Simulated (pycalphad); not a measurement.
An equivalent pycalphad script:

```python
from pycalphad import Database, equilibrium, calculate, variables as v
import numpy as np
db = Database('COST507.tdb')
comps = ['TI', 'SI', 'MN', 'VA']
phases = ['ALPHA_TIMN', 'BCC_A2', 'BETA_TIMN', 'CBCC_A12', 'CUB_A13', 'DIAMOND_A4', 'FCC_A1', 'HCP_A3', 'LAVES_C14', 'LIQUID', 'MN11SI19', 'MN3SI', 'MN3TI', 'MN4TI', 'MN5SI3', 'MN6SI', 'MN9SI2', 'MNSI', 'SI2TI', 'SI3TI5', 'SI4TI5', 'SITI', 'SITI3']
eq = equilibrium(db, comps, phases, {v.X('SI'): 0.0057, v.X('MN'): 0.1502, v.T: np.arange(2600, 499, -75), v.P: 101325, v.N: 1}, output=['HM', 'SM'])
```

Computed with pycalphad from the COST 507 light-alloy database (1999), at 1 atm. No gas phase is included, though pure Mn would boil below 2600 K. The database dates from 1999; later assessments differ in places, in temperatures and in the compounds included. Not assessed as a whole: an extrapolation from subsystems, which can miss ternary compounds. Phase fractions are per mole of atoms. Diffusion is slow at the low end, where real alloys seldom reach equilibrium.

Results at three of the temperatures:

```
T = 2450.00 K, P = 101325 Pa, N = 1 mol of atoms
G = -184115 J/mol, H = 90110 J/mol, S = 111.93 J/(mol K)  (SER reference)
chemical potentials (J/mol): Ti -176129, Si -404984, Mn -220615
phase             fraction      x(Ti)      x(Si)      x(Mn)
LIQUID              1.0000     0.8441     0.0057     0.1502
```

```
T = 2000.00 K, P = 101325 Pa, N = 1 mol of atoms
G = -135796 J/mol, H = 69213 J/mol, S = 102.50 J/(mol K)  (SER reference)
chemical potentials (J/mol): Ti -128800, Si -349019, Mn -167024
phase             fraction      x(Ti)      x(Si)      x(Mn)
LIQUID              1.0000     0.8441     0.0057     0.1502
```

```
T = 1175.00 K, P = 101325 Pa, N = 1 mol of atoms
G = -62403 J/mol, H = 27414 J/mol, S = 76.44 J/(mol K)  (SER reference)
chemical potentials (J/mol): Ti -58396, Si -243632, Mn -78044
phase             fraction      x(Ti)      x(Si)      x(Mn)
BCC_A2              1.0000     0.8441     0.0057     0.1502
```

Changes of the phase set, refined by bisection:

```tsv
T (K)	phases above	phases below
1732.9	LIQUID	BCC_A2 + LIQUID
1567.8	BCC_A2 + LIQUID	BCC_A2
920.4	BCC_A2	BCC_A2 + SITI3
861.4	BCC_A2 + SITI3	BCC_A2 + HCP_A3 + SITI3
827.2	BCC_A2 + HCP_A3 + SITI3	ALPHA_TIMN + HCP_A3 + SITI3
```

Database names, with the compositions (at.%) that they take in these runs: SITI3: Ti 75 Si 25; ALPHA_TIMN: Ti 50 Mn 50. BCC_A2 is bcc; HCP_A3 is hcp.
